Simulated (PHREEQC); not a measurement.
Solution (20 °C and 500 atm): 7.5 mmol/kgw K2CO3, 0.034 mmol/kgw H4SiO4 and 0.48 mmol/kgw H3BO3. Closed to the air; pH follows from the charge balance.

Equilibrium calculation in PHREEQC: ion-association model, phreeqc.dat.

Task: Give the saturation index SI = log(IAP/K) of Quartz (SiO2), Chalcedony (SiO2), before anything precipitates. Which could form?

Result: Quartz -1.58; Chalcedony -2.03. All of them are undersaturated. (pH 10.72.)

Under pressure, the constants of complexes without a molar volume in the database are unreliable.

A positive SI says that a solid can form, not how fast.
